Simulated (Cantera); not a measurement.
What does this Cantera script print?

```python
import numpy as np
import cantera as ct

gas_names = """
    O2 N2
""".split()
cond_names = """
    AL(L) ALN(s) AL2O3(a)
""".split()


# ... load() reads the species with a 1 bar reference pressure and builds the phases ...
species = {s.name: s for s in load("nasa_gas.yaml", gas_names) + load("nasa_condensed.yaml", cond_names)}
T = 1250
g = {n: (s.thermo.h(T) - T * s.thermo.s(T)) / (ct.gas_constant * T * np.log(10)) for n, s in species.items()}
valid = cond_names  # the entries whose range holds T


def stable(la, lb):
    # potentials (over RT ln 10) of the two non-metals from log10 p(O2) and log10 p(N2) in bar
    mu = {}
    mu["O"] = (g["O2"] + la) / 2
    mu["N"] = (g["N2"] + lb) / 2
    cost = {}
    for n in valid:
        c = species[n].composition
        cost[n] = (g[n] - sum(c.get(e, 0) * m for e, m in mu.items())) / c["Al"]
    return min(cost, key=cost.get)


results = []
for lb in [1, 0.1, -0.8, -1.8, -2.7, -3.6, -4.5, -5.5, -6.4, -7.3, -8.2, -9.2, -10.1, -11]:
    row = [stable(la, lb) for la in [-33, -30.5, -27.9, -25.4, -22.8, -20.3, -17.8, -15.2, -12.7, -10.2, -7.6, -5.1, -2.5, 0]]
    results.append(row)
    print(f"{lb:6.1f}  " + " ".join(f"{valid.index(n):x}" for n in row))
print("key: " + ", ".join(f"{i:x} {n}" for i, n in enumerate(valid)))
```

Result:

```
   1.0  1 1 1 1 2 2 2 2 2 2 2 2 2 2
   0.1  1 1 1 1 2 2 2 2 2 2 2 2 2 2
  -0.8  1 1 1 2 2 2 2 2 2 2 2 2 2 2
  -1.8  1 1 1 2 2 2 2 2 2 2 2 2 2 2
  -2.7  1 1 1 2 2 2 2 2 2 2 2 2 2 2
  -3.6  1 1 1 2 2 2 2 2 2 2 2 2 2 2
  -4.5  1 1 2 2 2 2 2 2 2 2 2 2 2 2
  -5.5  1 1 2 2 2 2 2 2 2 2 2 2 2 2
  -6.4  1 1 2 2 2 2 2 2 2 2 2 2 2 2
  -7.3  1 1 2 2 2 2 2 2 2 2 2 2 2 2
  -8.2  1 2 2 2 2 2 2 2 2 2 2 2 2 2
  -9.2  1 2 2 2 2 2 2 2 2 2 2 2 2 2
 -10.1  1 2 2 2 2 2 2 2 2 2 2 2 2 2
 -11.0  1 2 2 2 2 2 2 2 2 2 2 2 2 2
key: 0 AL(L), 1 ALN(s), 2 AL2O3(a)
```

Cantera with NASA thermochemical tables; ideal gases at 1 bar, condensed phases pure.
